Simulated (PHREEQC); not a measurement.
PHREEQC input (ion-association model, phreeqc.dat):

```
SOLUTION 1
  temp 15
  units mol/kgw
  pH 7 charge
  C(4) 0.0073
  K 0.0073
  P 0.062
  Na 0.124
END
```

Output (species under 1e-12 mol/kgw left out):

```
Initial solution 1.

-----------------------------Solution composition------------------------------

	Elements           Molality       Moles

	C(4)              7.300e-03   7.300e-03
	K                 7.300e-03   7.300e-03
	Na                1.240e-01   1.240e-01
	P                 6.200e-02   6.200e-02

----------------------------Description of solution----------------------------

                                       pH  =   8.825      Charge balance
                                       pe  =   4.000
    Specific Conductance (µS/cm,  15°C)  = 7206
                        Density (g/cm³)  =   1.00789
                               Volume (L)  =   1.00163
                        Activity of water  =   0.997
                 Ionic strength (mol/kgw)  =   1.841e-01
                       Mass of water (kg)  =   1.000e+00
                 Total alkalinity (eq/kg)  =   6.930e-02
                       Total CO2 (mol/kg)  =   7.300e-03
                       Temperature (°C)  =  15.00
                  Electrical balance (eq)  =  -3.684e-12
 Percent error, 100*(Cat-|An|)/(Cat+|An|)  =  -0.00
                               Iterations  =  10
                                  Total H  = 1.110817e+02
                                  Total O  = 5.577610e+01

----------------------------Distribution of species----------------------------

                                               Log       Log       Log    mole V
   Species          Molality    Activity  Molality  Activity     Gamma  cm³/mol

   OH-             4.218e-06   3.025e-06    -5.375    -5.519    -0.144     -4.08
   H+              1.861e-09   1.495e-09    -8.730    -8.825    -0.095      0.00
   H2O             5.551e+01   9.967e-01     1.744    -0.001     0.000     18.03
C(4)          7.300e-03
   HCO3-           6.490e-03   4.895e-03    -2.188    -2.310    -0.122     24.59
   CO3-2           3.774e-04   1.221e-04    -3.423    -3.913    -0.490     -4.86
   NaHCO3          2.524e-04   2.634e-04    -3.598    -3.579     0.018      1.80
   NaCO3-          1.616e-04   1.218e-04    -3.792    -3.914    -0.123     -1.04
   CO2             1.846e-05   1.925e-05    -4.734    -4.715     0.018     33.93
   (CO2)2          4.597e-12   4.796e-12   -11.337   -11.319     0.018     67.86
K             7.300e-03
   K+              7.066e-03   5.100e-03    -2.151    -2.292    -0.142      8.95
   KHPO4-          2.341e-04   1.766e-04    -3.631    -3.753    -0.122     39.44
Na            1.240e-01
   Na+             1.194e-01   9.023e-02    -0.923    -1.045    -0.122     -1.53
   NaHPO4-         4.142e-03   3.124e-03    -2.383    -2.505    -0.122     45.11
   NaHCO3          2.524e-04   2.634e-04    -3.598    -3.579     0.018      1.80
   NaCO3-          1.616e-04   1.218e-04    -3.792    -3.914    -0.123     -1.04
P             6.200e-02
   HPO4-2          5.695e-02   1.776e-02    -1.245    -1.751    -0.506      8.32
   NaHPO4-         4.142e-03   3.124e-03    -2.383    -2.505    -0.122     45.11
   H2PO4-          6.006e-04   4.530e-04    -3.221    -3.344    -0.122     33.94
   KHPO4-          2.341e-04   1.766e-04    -3.631    -3.753    -0.122     39.44
   PO4-3           7.587e-05   4.356e-06    -4.120    -5.361    -1.241    -19.50
   H3PO4           8.446e-11   8.811e-11   -10.073   -10.055     0.018     46.78

------------------------------Saturation indices-------------------------------

  Phase               SI** log IAP   log K(288 K,   1 atm)

  CO2(g)           -3.37     -4.72   -1.34  CO2
  H2(g)           -25.68    -28.76   -3.07  H2
  H2O(g)           -1.77     -0.00    1.77  H2O
  O2(g)           -35.40    -38.21   -2.81  O2

**For a gas, SI = log10(fugacity). Fugacity = pressure * phi / 1 atm.
  For ideal gases, phi = 1.
```

No solid was allowed to form. Species that the database lacks are ignored. Rows of some solids may be left out of the saturation table. The pe isn't typed and stays at its default of 4, so the indices of metals, sulfur and redox gases mean little. Solids whose constants lack an enthalpy keep their 25 °C log K in the table.
